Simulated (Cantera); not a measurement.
Input (Python, Cantera) and output of one run.

```python
import numpy as np
import cantera as ct

gas_names = """
    C CCL CCL2 CCL3 CCL4 C2 C2CL2 C2CL4 C2CL6 C3 C4 C5 CL CL2 Si SiC SiC2 SiCL SiCL2 SiCL3 SiCL4 Si2
    Si2C Si3
""".split()
cond_names = """
    C(gr) Si(cr) Si(L) SiC(b)
""".split()


# ... load() reads the species with a 1 bar reference pressure and builds the phases ...
atoms = {
    'CCl4': {'C': 1, 'CL': 4},
    'Si': {'Si': 1},
}
top_T = {'C(gr)': 4500, 'SiC(b)': 3050}  # K; cautious upper limits of use, not melting points


# ... equilibrate(T, P, feed) seeds the gas with the atoms and calls Mixture.equilibrate('TP', solver="vcs", rtol=1e-11, max_steps=5000) ...
results = []
feed = {'CCl4': 1, 'Si': 0.18}  # mol
T = 2598.15  # K
P = 1333.22  # Pa
mix = equilibrate(T, P, feed)
results.append((T, P, feed, dict(zip(mix.species_names, mix.species_moles))))
print(gas.report(threshold=0.0001))
for i in range(1, mix.n_phases):
    print(f"{mix.phase(i).name:16s} {mix.phase_moles(i):12.5e} mol")
```

Output:

```
       temperature   2598.2 K
          pressure   1333.2 Pa
           density   0.0023639 kg/m^3
  mean mol. weight   38.302 kg/kmol
   phase of matter   gas

                          1 kg             1 kmol
                     ---------------   ---------------
          enthalpy        4.2662e+06         1.634e+08  J
   internal energy        3.7022e+06         1.418e+08  J
           entropy            6773.5        2.5944e+05  J/K
    Gibbs function       -1.3332e+07       -5.1065e+08  J
 heat capacity c_p            595.76             22819  J/K
 heat capacity c_v            378.68             14504  J/K

                      mass frac. Y      mole frac. X     chem. pot. / RT
                     ---------------   ---------------   ---------------
                C3        0.00015217        0.00016175           -10.059
                CL           0.88129           0.95219           -22.052
               CL2         0.0011993        0.00064792           -44.104
                Si         0.0009653         0.0013165            -13.61
              SiC2        0.00060912        0.00044774           -20.317
              SiCL         0.0033281         0.0020064           -35.663
             SiCL2           0.10907          0.042206           -57.715
             SiCL3         0.0032734        0.00093262           -79.767
     [  +16 minor]        0.00011147        9.1941e-05

C(gr)             9.94295e-01 mol
Si(L)             0.00000e+00 mol
SiC(b)            0.00000e+00 mol
```

Equilibrium computed with Cantera from the NASA thermochemical tables; the gas is ideal and each condensed phase is pure. The tables' values for SiCl, SiCl3 are old estimates; treat these amounts as uncertain.
